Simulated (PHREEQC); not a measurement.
Dissolve 1.2 mmol/kgw HF, 0.068 mmol/kgw (NH4)2SiF6 and 9.8 mmol/kgw H3AsO4 at 25 °C. Closed to the air; pH follows from the charge balance.

The numbers come from PHREEQC with the ion-association model, wateq4f.dat.

Q: Give the saturation index SI = log(IAP/K) of Quartz (SiO2), Chalcedony (SiO2), SiO2(a) (SiO2), before anything precipitates. Which could form?

A: Quartz -0.21; Chalcedony -0.64; SiO2(a) -1.48. All of them are undersaturated. (pH 2.31.)

SiF6-2 is the database's only silicon fluoride.

A positive SI says that a solid can form, not how fast.
